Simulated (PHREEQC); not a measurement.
Part of a PHREEQC output (ion-association model, wateq4f.dat) (species under 1e-09 mol/kgw left out):

```
Initial solution 1.

-----------------------------Solution composition------------------------------

	Elements           Molality       Moles

	B                 4.400e-02   4.400e-02
	F                 1.760e-01   1.760e-01
	N(-3)             4.400e-02   4.400e-02

----------------------------Description of solution----------------------------

                                       pH  =   2.813      Charge balance
                                       pe  =   4.000
                        Activity of water  =   0.998
                 Ionic strength (mol/kgw)  =   4.580e-02
                       Mass of water (kg)  =   1.000e+00
                 Total alkalinity (eq/kg)  =  -1.320e-01
                       Temperature (°C)  =  25.00
                  Electrical balance (eq)  =  -6.758e-14
 Percent error, 100*(Cat-|An|)/(Cat+|An|)  =  -0.00
                               Iterations  =  10
                                  Total H  = 1.112037e+02
                                  Total O  = 5.551383e+01

----------------------------Distribution of species----------------------------

                                               Log       Log       Log    mole V
   Species          Molality    Activity  Molality  Activity     Gamma  cm³/mol

   H+              1.795e-03   1.539e-03    -2.746    -2.813    -0.067      0.00
   H2O             5.551e+01   9.983e-01     1.744    -0.001     0.000     18.07
B             4.400e-02
   BF4-            3.954e-02   3.193e-02    -1.403    -1.496    -0.093     (0)
   BF3OH-          2.573e-03   2.078e-03    -2.589    -2.682    -0.093     (0)
   H3BO3           1.263e-03   1.277e-03    -2.899    -2.894     0.005     (0)
   BF2(OH)2-       6.223e-04   5.025e-04    -3.206    -3.299    -0.093     (0)
   BF(OH)3-        1.540e-06   1.243e-06    -5.813    -5.905    -0.093     (0)
F             1.760e-01
   BF4-            3.954e-02   3.193e-02    -1.403    -1.496    -0.093     (0)
   HF              5.588e-03   5.647e-03    -2.253    -2.248     0.005     (0)
   F-              2.993e-03   2.447e-03    -2.524    -2.611    -0.088     (0)
   BF3OH-          2.573e-03   2.078e-03    -2.589    -2.682    -0.093     (0)
   BF2(OH)2-       6.223e-04   5.025e-04    -3.206    -3.299    -0.093     (0)
   H2F2            8.223e-05   8.310e-05    -4.085    -4.080     0.005     (0)
   HF2-            6.486e-05   5.301e-05    -4.188    -4.276    -0.088     (0)
   BF(OH)3-        1.540e-06   1.243e-06    -5.813    -5.905    -0.093     (0)
N(-3)         4.400e-02
   NH4+            4.400e-02   3.635e-02    -1.357    -1.439    -0.083     (0)
   NH3             1.346e-08   1.346e-08    -7.871    -7.871     0.000     (0)

------------------------------Saturation indices-------------------------------

  Phase               SI** log IAP   log K(298 K,   1 atm)

  H2(g)           -13.63    -16.78   -3.15  H2
  H2O(g)           -1.51     -0.00    1.51  H2O
  NH3(g)           -9.64     -7.87    1.77  NH3
  O2(g)           -55.94    -58.83   -2.89  O2

**For a gas, SI = log10(fugacity). Fugacity = pressure * phi / 1 atm.
  For ideal gases, phi = 1.
```

**Question.** What share of the F does its main species hold, and what mean charge does dissolved F carry?

**Answer.** BF4- holds 90 % of the F; over all its species the charge per F is -0.26.

This is a speciation only: nothing precipitates in the calculation. Real BF4- forms and hydrolyses slowly; the run takes it at equilibrium. Rows of some solids may be left out of the saturation table. The pe isn't typed and stays at its default of 4, so the indices of metals, sulfur and redox gases mean little.
